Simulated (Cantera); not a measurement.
Input (Python, Cantera) and output of one run.

```python
import numpy as np
import cantera as ct

gas_names = [...]  # 139 gases of nasa_gas.yaml made of C, H, N, O, Ti
cond_names = """
    C(gr) C6H6(L) C7H8(L) C8H18(L),n-octa H2O(s) H2O(L) Ti(a) Ti(b) Ti(L) TiC(s) TiC(L) TiN(s) TiN(L)
    TiO(a) TiO(b) TiO(L) TiO2(ru) TiO2(L) Ti2O3(a) Ti2O3(b) Ti2O3(L) Ti3O5(a) Ti3O5(b) Ti3O5(L) Ti4O7(s)
    Ti4O7(L)
""".split()


# ... load() reads the species with a 1 bar reference pressure and builds the phases ...
atoms = {
    'TiO2': {'Ti': 1, 'O': 2},
    'C': {'C': 1},
    'N2': {'N': 2},
    'CH4': {'C': 1, 'H': 4},
    'CO2': {'C': 1, 'O': 2},
}
top_T = {'C(gr)': 4500}  # K; cautious upper limits of use, not melting points


# ... equilibrate(T, P, feed) seeds the gas with the atoms and calls Mixture.equilibrate('TP', solver="vcs", rtol=1e-11, max_steps=5000) ...
results = []
feed = {'TiO2': 1, 'C': 0.76, 'N2': 3.9, 'CH4': 3.4, 'CO2': 0.0036}  # mol
P = 1000  # Pa
for T in [1348, 1448, 1548, 1648, 1748, 1848, 1948, 2048, 2148, 2248, 2348, 2448]:
    mix = equilibrate(T, P, feed)
    results.append((T, P, feed, dict(zip(mix.species_names, mix.species_moles))))
    x = sorted(zip(gas.X, gas.species_names), reverse=True)
    print(f"T = {T:g} K  P = {P:g} Pa  gas = {mix.phase_moles(0):.4g} mol")
    print("   x: " + "  ".join(f"{s} {v:.3e}" for v, s in x if v > 1e-06))
    print("   condensed (mol): " + ("  ".join(f"{mix.phase(i).name} {mix.phase_moles(i):.4g}"
          for i in range(1, mix.n_phases) if mix.phase_moles(i) > 1e-12) or "none"))
```

Output:

```
T = 1348 K  P = 1000 Pa  gas = 12.21 mol
   x: H2 5.569e-01  N2 2.785e-01  CO 1.644e-01  HCN 1.261e-04  CH4 1.810e-05  H 1.727e-05  H2O 5.342e-06  HNC 1.229e-06
   condensed (mol): C(gr) 2.155  TiN(s) 1
T = 1448 K  P = 1000 Pa  gas = 12.71 mol
   x: H2 5.349e-01  N2 3.068e-01  CO 1.580e-01  HCN 2.928e-04  H 6.741e-05  CH4 9.547e-06  HNC 4.150e-06  C2H2,acetylene 2.542e-06  H2O 2.141e-06
   condensed (mol): C(gr) 1.152  TiC(s) 1
T = 1548 K  P = 1000 Pa  gas = 12.71 mol
   x: H2 5.346e-01  N2 3.066e-01  CO 1.579e-01  HCN 5.941e-04  H 2.252e-04  HNC 1.166e-05  C2H2,acetylene 8.389e-06  CH4 5.864e-06  H2O 1.037e-06
   condensed (mol): C(gr) 1.148  TiC(s) 1
T = 1648 K  P = 1000 Pa  gas = 12.71 mol
   x: H2 5.340e-01  N2 3.062e-01  CO 1.579e-01  HCN 1.104e-03  H 6.508e-04  HNC 2.885e-05  C2H2,acetylene 2.389e-05  CH4 3.820e-06
   condensed (mol): C(gr) 1.141  TiC(s) 1
T = 1748 K  P = 1000 Pa  gas = 12.72 mol
   x: H2 5.328e-01  N2 3.057e-01  CO 1.578e-01  HCN 1.908e-03  H 1.668e-03  HNC 6.421e-05  C2H2,acetylene 6.016e-05  CH4 2.611e-06
   condensed (mol): C(gr) 1.13  TiC(s) 1
T = 1848 K  P = 1000 Pa  gas = 12.73 mol
   x: H2 5.304e-01  N2 3.047e-01  CO 1.577e-01  H 3.861e-03  HCN 3.100e-03  C2H2,acetylene 1.366e-04  HNC 1.307e-04  CH4 1.853e-06
   condensed (mol): C(gr) 1.112  TiC(s) 1
T = 1948 K  P = 1000 Pa  gas = 12.76 mol
   x: H2 5.260e-01  N2 3.031e-01  CO 1.573e-01  H 8.196e-03  HCN 4.772e-03  C2H2,acetylene 2.835e-04  HNC 2.461e-04  CN 1.548e-06  CH4 1.354e-06
   condensed (mol): C(gr) 1.085  TiC(s) 1
T = 2048 K  P = 1000 Pa  gas = 12.81 mol
   x: H2 5.185e-01  N2 3.007e-01  CO 1.567e-01  H 1.612e-02  HCN 7.002e-03  C2H2,acetylene 5.436e-04  HNC 4.332e-04  CN 5.708e-06  CH4 1.008e-06
   condensed (mol): C(gr) 1.047  TiC(s) 1
T = 2148 K  P = 1000 Pa  gas = 12.9 mol
   x: H2 5.061e-01  N2 2.971e-01  CO 1.556e-01  H 2.965e-02  HCN 9.830e-03  C2H2,acetylene 9.692e-04  HNC 7.171e-04  CN 1.856e-05  C2N2 1.972e-06  C2H 1.696e-06  Ti 1.095e-06
   condensed (mol): C(gr) 0.995  TiC(s) 1
T = 2248 K  P = 1000 Pa  gas = 13.04 mol
   x: H2 4.870e-01  N2 2.918e-01  CO 1.539e-01  H 5.127e-02  HCN 1.323e-02  C2H2,acetylene 1.613e-03  HNC 1.121e-03  CN 5.411e-05  C2H 6.703e-06  Ti 5.415e-06  C2N2 4.215e-06  C4H2 2.182e-06  CH3 1.126e-06
   condensed (mol): C(gr) 0.9261  TiC(s) 0.9999
T = 2348 K  P = 1000 Pa  gas = 13.26 mol
   x: H2 4.590e-01  N2 2.846e-01  CO 1.513e-01  H 8.366e-02  HCN 1.707e-02  C2H2,acetylene 2.508e-03  HNC 1.658e-03  CN 1.432e-04  Ti 2.331e-05  C2H 2.326e-05  C2N2 8.368e-06  C4H2 5.626e-06  C3 3.986e-06  C 1.797e-06  CH3 1.395e-06  C2H2,vinylidene 1.129e-06
   condensed (mol): C(gr) 0.8385  TiC(s) 0.9997
T = 2448 K  P = 1000 Pa  gas = 13.59 mol
   x: H2 4.205e-01  N2 2.751e-01  CO 1.477e-01  H 1.291e-01  HCN 2.109e-02  C2H2,acetylene 3.636e-03  HNC 2.323e-03  CN 3.477e-04  Ti 8.891e-05  C2H 7.161e-05  C3 2.174e-05  C2N2 1.554e-05  C4H2 1.296e-05  C 8.019e-06  C2H2,vinylidene 2.368e-06  C2 1.984e-06  CH3 1.615e-06  CH2 1.010e-06
   condensed (mol): C(gr) 0.7317  TiC(s) 0.9988
```

Method: chemical equilibrium by Gibbs-energy minimisation in Cantera with the NASA 1993 tables (ideal gas, pure condensed phases). TiN, TiC: taken at fixed stoichiometry. Condensed phases not in the tables: solid solutions among these carbides, nitrides and lower oxides.
